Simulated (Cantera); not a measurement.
**Adiabatic ignition**

An adiabatic, constant-pressure homogeneous reactor starts with 7.91 % C2H4, 13.9 % O2, 78.2 % N2, equivalence ratio 1.7, at 1425 K and 6000 Torr.

Computed with Cantera and GRI-Mech 3.0 (53 species, 325 reactions). GRI-Mech 3.0 was tuned for natural gas; its chemistry of ethylene as a main component is partial and can be far from experiment.

```
t (s)     T (K)    x C2H4      x O2     x N2O      x OH     x C2H    x NO2     x HCO
--------  -----  --------  --------  --------  --------  --------  -------  --------
1.00e-6    1425    0.0791     0.139    <1e-12  2.73e-10    <1e-12   <1e-12  9.64e-11
5.01e-6    1425    0.0791     0.139  2.50e-12   2.46e-8    <1e-12   <1e-12   8.28e-9
2.51e-5    2606  3.81e-12  0.000118   6.24e-8   0.00240  1.99e-10  9.90e-9   7.69e-7
0.000126   2638    <1e-12   3.19e-5   4.86e-8   0.00131    <1e-12  8.20e-9   4.33e-7
0.000632   2638    <1e-12   3.10e-5   4.93e-8   0.00130    <1e-12  8.54e-9   4.28e-7
0.00317    2638    <1e-12   3.10e-5   5.00e-8   0.00130    <1e-12  8.90e-9   4.28e-7
0.0159     2638    <1e-12   3.10e-5   5.00e-8   0.00130    <1e-12  8.91e-9   4.28e-7
0.0796     2638    <1e-12   3.10e-5   5.00e-8   0.00130    <1e-12  8.91e-9   4.28e-7
0.399      2638    <1e-12   3.10e-5   5.00e-8   0.00130    <1e-12  8.91e-9   4.28e-7
2.00       2638    <1e-12   3.10e-5   5.00e-8   0.00130    <1e-12  8.91e-9   4.28e-7
```
x: mole fraction; the columns are a selection and need not sum to one.

```yaml
time_of_steepest_temperature_rise: 13.7 µs
temperature at 2.00 s: 2638 K
equilibrium_temperature: 2638 K
x(C2H4) at 2.00 s: <1e-12 (gas-phase equilibrium <1e-12)
x(O2) at 2.00 s: 3.10e-5 (gas-phase equilibrium 3.10e-5)
x(N2O) at 2.00 s: 5.00e-8 (gas-phase equilibrium 5.00e-8)
```
